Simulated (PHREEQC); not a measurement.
PHREEQC input (ion-association model, wateq4f.dat):

```
SOLUTION 1
  temp 41
  units mol/kgw
  pH 7 charge
  S(6) 0.017
  Cu(2) 0.017
  Cl 0.077
  K 0.077
END
```

Output:

```
Initial solution 1.

-----------------------------Solution composition------------------------------

	Elements           Molality       Moles

	Cl                7.700e-02   7.700e-02
	Cu(2)             1.700e-02   1.700e-02
	K                 7.700e-02   7.700e-02
	S(6)              1.700e-02   1.700e-02

----------------------------Description of solution----------------------------

                                       pH  =   4.644      Charge balance
                                       pe  =   4.000
                        Activity of water  =   0.997
                 Ionic strength (mol/kgw)  =   1.222e-01
                       Mass of water (kg)  =   1.000e+00
                 Total alkalinity (eq/kg)  =  -4.793e-18
                       Temperature (°C)  =  41.00
                  Electrical balance (eq)  =   8.365e-15
 Percent error, 100*(Cat-|An|)/(Cat+|An|)  =   0.00
                               Iterations  =   9
                                  Total H  = 1.110125e+02
                                  Total O  = 5.557426e+01

----------------------------Distribution of species----------------------------

                                               Log       Log       Log    mole V
   Species          Molality    Activity  Molality  Activity     Gamma  cm³/mol

   H+              2.792e-05   2.270e-05    -4.554    -4.644    -0.090      0.00
   OH-             1.812e-09   1.342e-09    -8.742    -8.872    -0.131     (0)
   H2O             5.551e+01   9.969e-01     1.744    -0.001     0.000     18.16
Cl            7.700e-02
   Cl-             7.510e-02   5.583e-02    -1.124    -1.253    -0.129     (0)
   CuCl+           1.803e-03   1.351e-03    -2.744    -2.869    -0.125     (0)
   CuCl2           4.640e-05   4.772e-05    -4.334    -4.321     0.012     (0)
   CuCl3-          1.651e-08   1.237e-08    -7.782    -7.908    -0.125     (0)
   CuCl4-2         1.436e-11   4.920e-12   -10.843   -11.308    -0.465     (0)
Cu(2)         1.700e-02
   Cu+2            1.159e-02   4.274e-03    -1.936    -2.369    -0.433     (0)
   CuSO4           3.515e-03   3.616e-03    -2.454    -2.442     0.012     (0)
   CuCl+           1.803e-03   1.351e-03    -2.744    -2.869    -0.125     (0)
   CuCl2           4.640e-05   4.772e-05    -4.334    -4.321     0.012     (0)
   Cu2(OH)2+2      2.041e-05   6.962e-06    -4.690    -5.157    -0.467     (0)
   CuOH+           2.506e-06   1.877e-06    -5.601    -5.727    -0.125     (0)
   Cu(OH)2         1.675e-07   1.722e-07    -6.776    -6.764     0.012     (0)
   CuCl3-          1.651e-08   1.237e-08    -7.782    -7.908    -0.125     (0)
   CuCl4-2         1.436e-11   4.920e-12   -10.843   -11.308    -0.465     (0)
   Cu(OH)3-        5.965e-16   4.559e-16   -15.224   -15.341    -0.117     (0)
   Cu(OH)4-2       1.171e-23   3.995e-24   -22.931   -23.398    -0.467     (0)
H(0)          6.097e-21
   H2              3.049e-21   3.136e-21   -20.516   -20.504     0.012     (0)
K             7.700e-02
   K+              7.454e-02   5.541e-02    -1.128    -1.256    -0.129     (0)
   KSO4-           2.456e-03   1.894e-03    -2.610    -2.723    -0.113     (0)
O(0)          0.000e+00
   O2              0.000e+00   0.000e+00   -46.487   -46.475     0.012     (0)
S(6)          1.700e-02
   SO4-2           1.101e-02   3.731e-03    -1.958    -2.428    -0.470     (0)
   CuSO4           3.515e-03   3.616e-03    -2.454    -2.442     0.012     (0)
   KSO4-           2.456e-03   1.894e-03    -2.610    -2.723    -0.113     (0)
   HSO4-           1.574e-05   1.192e-05    -4.803    -4.924    -0.121     (0)

------------------------------Saturation indices-------------------------------

  Phase               SI** log IAP   log K(314 K,   1 atm)

  Antlerite         0.74      9.03    8.29  Cu3(OH)4SO4
  Atacamite         1.29      7.94    6.64  Cu2(OH)3Cl
  Brochantite       0.61     15.95   15.34  Cu4(OH)6SO4
  Chalcanthite     -2.22     -4.80   -2.59  CuSO4:5H2O
  Cu(OH)2          -1.15      6.92    8.07  Cu(OH)2
  CuOCuSO4         -8.08      2.12   10.20  CuO:CuSO4
  CuSO4            -7.13     -4.80    2.33  CuSO4
  H2(g)           -17.29    -20.50   -3.22  H2
  H2O(g)           -1.12     -0.00    1.12  H2O
  Langite           0.64     15.95   15.31  Cu4(OH)6SO4:H2O
  Melanothallite   -8.15     -4.88    3.27  CuCl2
  O2(g)           -43.49    -46.47   -2.99  O2
  Tenorite         -0.13      6.92    7.05  CuO

**For a gas, SI = log10(fugacity). Fugacity = pressure * phi / 1 atm.
  For ideal gases, phi = 1.
```

This is a speciation only: nothing precipitates in the calculation. Examples of supersaturated solids here: Atacamite. Others may be too. Away from 25 °C the constants follow the database's enthalpies or fits; those with neither stay at their 25 °C values. Rows of some solids may be left out of the saturation table. The pe isn't typed and stays at its default of 4, so the indices of metals, sulfur and redox gases mean little. Solids whose constants lack an enthalpy keep their 25 °C log K in the table.
